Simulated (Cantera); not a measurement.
Input: 1 mol SiC, a varied amount of CO2, 9.1 mol N2, at 260000 Pa.

These are equilibrium values from Cantera (NASA tables, ideal gas, pure condensed phases), not measurements of a reactor. Candidate condensed phases: C, Si, SiC, SiO2, Si2N2O, Si3N4; 34 gas species. Mutual solubility and eutectic melting of coexisting phases are not modelled. Kinetics and transport are ignored.

Stable condensed phases, one row left out:

```
T in °C \ n(CO2) in mol
         0.21 0.24 0.28 0.32 0.37 0.43 0.49 0.57 0.66 0.76 0.88    1  1.2
   1725     A    A    A    A    A    A    A    A    A    A    A    A    A
   1675     A    A    A    A    A    A    A    A    B    C    C    C    C
   1625     B    B    B    B    B    C    C    C    C    C    C    C    C
   1575     B    B    B    C    C    C    C    C    C    C    C    C    C
   1475     D    D    C    C    C    C    C    C    C    C    C    C    C
   1425     D    D    C    C    C    C    C    C    C    C    C    C    C
   1375     D    D    C    C    C    C    C    C    C    C    C    C    C
   1325     D    D    C    C    C    C    C    C    C    C    C    C    C
   1275     D    D    C    C    C    C    C    C    C    C    C    C    C
```

A: SiC + Si2N2O; B: C + SiC + Si2N2O; C: C + Si2N2O; D: C + Si2N2O + Si3N4.

Give the row for 1525 °C.

0.21: C + Si2N2O + Si3N4; 0.24: C + Si2N2O + Si3N4; 0.28: C + Si2N2O; 0.32: C + Si2N2O; 0.37: C + Si2N2O; 0.43: C + Si2N2O; 0.49: C + Si2N2O; 0.57: C + Si2N2O; 0.66: C + Si2N2O; 0.76: C + Si2N2O; 0.88: C + Si2N2O; 1: C + Si2N2O; 1.2: C + Si2N2O.
